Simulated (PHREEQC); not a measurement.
Model water analysis in mg/L, 50 °C, pH 8.33, pe -1.3:

```csv
constituent,mg/L
Na,12200
K,516
Ca,398
Mg,440
Cl,13400
S(6) as SO4,10400
Alkalinity as HCO3,10.9
Mn(2),21.4
```

Valence states are taken as typed.

Computed with PHREEQC (ion-association model, phreeqc.dat).

Task: Give the saturation index SI = log(IAP/K) of Sylvite (KCl), Halite (NaCl), Rhodochrosite (MnCO3), before anything precipitates. Which could form?

Result: Sylvite -3.75; Halite -2.64; Rhodochrosite +0.69. Supersaturated: Rhodochrosite. (pH 8.33.)

At this temperature some constants are extrapolated from 25 °C, and those without enthalpy data are left unchanged.
